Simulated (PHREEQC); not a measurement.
Part of a PHREEQC output (ion-association model, phreeqc.dat) (species under 1e-09 mol/kgw left out):

```
Initial solution 1.

-----------------------------Solution composition------------------------------

	Elements           Molality       Moles

	F                 2.300e-02   2.300e-02
	Na                3.100e-03   3.100e-03

----------------------------Description of solution----------------------------

                                       pH  =   2.922      Charge balance
                                       pe  =   4.000
    Specific Conductance (µS/cm,  76°C)  = 1871
                        Density (g/cm³)  =   0.97451
                               Volume (L)  =   1.02669
                        Activity of water  =   1.000
                 Ionic strength (mol/kgw)  =   4.380e-03
                       Mass of water (kg)  =   1.000e+00
                 Total alkalinity (eq/kg)  =  -1.990e-02
                       Temperature (°C)  =  76.00
                  Electrical balance (eq)  =   1.429e-14
 Percent error, 100*(Cat-|An|)/(Cat+|An|)  =   0.00
                               Iterations  =   8
                                  Total H  = 1.110323e+02
                                  Total O  = 5.550622e+01

----------------------------Distribution of species----------------------------

                                               Log       Log       Log    mole V
   Species          Molality    Activity  Molality  Activity     Gamma  cm³/mol

   H+              1.287e-03   1.198e-03    -2.891    -2.922    -0.031      0.00
   H2O             5.551e+01   9.995e-01     1.744    -0.000     0.000     18.49
F             2.300e-02
   HF              1.829e-02   1.831e-02    -1.738    -1.737     0.000     13.84
   F-              4.059e-03   3.747e-03    -2.392    -2.426    -0.035     -2.42
   HF2-            3.215e-04   2.970e-04    -3.493    -3.527    -0.034     22.41
   NaF             6.163e-06   6.169e-06    -5.210    -5.210     0.000      8.39
Na            3.100e-03
   Na+             3.094e-03   2.861e-03    -2.510    -2.543    -0.034      0.07
   NaF             6.163e-06   6.169e-06    -5.210    -5.210     0.000      8.39

------------------------------Saturation indices-------------------------------

  Phase               SI** log IAP   log K(349 K,   1 atm)

  H2(g)           -14.05    -17.18   -3.13  H2
  H2O(g)           -0.41     -0.00    0.40  H2O
  O2(g)           -40.86    -43.96   -3.10  O2

**For a gas, SI = log10(fugacity). Fugacity = pressure * phi / 1 atm.
  For ideal gases, phi = 1.
```

**Question.** What share of the F does its main species hold, and what mean charge does dissolved F carry?

**Answer.** HF holds 80 % of the F; over all its species the charge per F is -0.19.

No solid was allowed to form. Constants without temperature data keep their 25 °C values here. Rows of some solids may be left out of the saturation table. The pe isn't typed and stays at its default of 4, so the indices of metals, sulfur and redox gases mean little. The printed conductance leaves out ions that have no diffusion coefficient in the database. Solids whose constants lack an enthalpy keep their 25 °C log K in the table.
